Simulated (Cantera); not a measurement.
Mixture: 13.2 % CH₃OH, 14.1 % O₂, 53.0 % N₂, 19.7 % CO₂, equivalence ratio 1.4, at 340000 Pa, adiabatic and at constant pressure. Ignition delay is the time to a rise of 400 K.

Model: GRI-Mech 3.0 (53 species, 325 reactions), integrated in Cantera. GRI-Mech 3.0 was tuned for natural gas; its chemistry of methanol as a main component is partial and can be far from experiment.

### Question
At T0 = 1473 K, what is the delay, and which 5 reactions control it most (d ln τ / d ln k, from doubling and halving each rate constant)?

### Answer
The delay is 93.2 µs.
```tsv
reaction	d ln τ / d ln k	faster rate
CH2O + HO2 <=> H2O2 + HCO	-0.26	shortens it
2 OH (+M) <=> H2O2 (+M)	-0.26	shortens it
CH3 + OH (+M) <=> CH3OH (+M)	-0.20	shortens it
CH2(S) + H2O (+M) <=> CH3OH (+M)	-0.14	shortens it
H + O2 <=> O + OH	-0.11	shortens it
```
